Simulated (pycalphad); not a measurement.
An equivalent pycalphad script:

```python
from pycalphad import Database, equilibrium, calculate, variables as v
import numpy as np
db = Database('COST507.tdb')
comps = ['AL', 'TA', 'VA']
phases = ['AL3M_D022', 'AL3TA2_H', 'AL3TA2_L', 'BCC_A2', 'FCC_A1', 'LIQUID', 'SIGMA']
from pycalphad.mapping import BinaryStrategy
m = BinaryStrategy(db, comps, phases, {v.X('TA'): (0, 1, 0.02), v.T: (500, 3050, 10), v.P: 101325, v.N: 1})
m.do_map()
```

All values are pycalphad results on the COST 507 light-alloy database (1999) (1 atm), not direct measurements. No gas phase is included, though pure Al would boil below 2777 °C. The database dates from 1999; later assessments differ in places, in temperatures and in the compounds included. Diffusion is slow at the low end, where real alloys seldom reach equilibrium.

Three-phase equilibria found:

```
type                  reaction on cooling  T (°C)  Ta in phase 1 (at.%)  Ta in phase 2 (at.%)  Ta in phase 3 (at.%)
----------  -----------------------------  ------  --------------------  --------------------  --------------------
peritectic        LIQUID + BCC_A2 → SIGMA  1997.3                  64.3                  72.1                  87.7
eutectic    LIQUID → AL3M_D022 + AL3TA2_H  1553.5                  25.0                  36.6                  40.0
eutectic        LIQUID → AL3TA2_H + SIGMA  1546.6                  40.0                  44.4                  57.6
peritectic    LIQUID + AL3M_D022 → FCC_A1   660.9                  0.01                  0.09                  25.0
```

Phases 1 to 3 are ordered by rising Ta content. The map covers 227 °C to 2777 °C; reactions that its mapper missed or could not classify are not listed.

Database names, with the compositions (at.%) that they take in these runs: SIGMA: Ta 57-73 Al 27-43; AL3M_D022: Al 75 Ta 25; AL3TA2_H: Al 60 Ta 40. FCC_A1 is fcc; BCC_A2 is bcc.
